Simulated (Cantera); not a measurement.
Premixed flame

A freely propagating, adiabatic, planar premixed flame of 9.68 % C2H6, 22.6 % O2, 67.8 % N2, unburnt at 475 K and 1730 Torr; mixture-averaged transport, grid criteria slope 0.08 and curve 0.16, no radiation.

Model: GRI-Mech 3.0 (53 species, 325 reactions), integrated in Cantera. Burning velocities carry a grid error of a few per cent, more on coarse grids.

```csv
z (mm),T (K),u (m/s),x C2H6,x O2,x CH3,x CH2O,x CH4,x NO
-0.568,475,0.613,0.0965,0.225,<1e-8,1.29e-7,2.00e-6,<1e-8
-0.379,478,0.619,0.0959,0.223,<1e-8,2.33e-6,2.17e-5,<1e-8
-0.284,490,0.641,0.0949,0.220,<1e-8,1.92e-5,0.000116,1.25e-8
-0.189,587,0.783,0.0905,0.208,5.22e-8,0.000240,0.000814,1.57e-7
-0.0947,1070,1.50,0.0599,0.152,0.000155,0.00216,0.00465,3.41e-6
-0.0474,1500,2.18,0.0233,0.0973,0.00213,0.00252,0.00819,9.53e-6
0,1881,2.82,0.00156,0.0444,0.00368,0.000731,0.00690,1.88e-5
0.0474,2086,3.15,1.95e-5,0.0158,0.00184,0.000187,0.00250,3.37e-5
0.0947,2168,3.27,1.22e-6,0.00539,0.000808,7.06e-5,0.000869,5.09e-5
0.189,2217,3.34,5.06e-8,0.000740,0.000192,1.51e-5,0.000196,7.90e-5
0.379,2238,3.36,<1e-8,6.87e-5,2.86e-5,2.03e-6,3.36e-5,0.000111
0.758,2248,3.38,<1e-8,2.98e-5,2.42e-6,1.60e-7,3.46e-6,0.000139
1.52,2256,3.39,<1e-8,1.68e-5,1.11e-7,1.46e-8,2.01e-7,0.000157
```
x: mole fraction of selected species; z is measured from the peak of heat release.

```
Quantity                     Result
------------------------  ---------
laminar burning velocity  61.0 cm/s
thermal thickness          0.189 mm
peak x(CH3)                 0.00389
peak x(CH2O)                0.00278
peak x(CH4)                 0.00871
grid points                     150
```
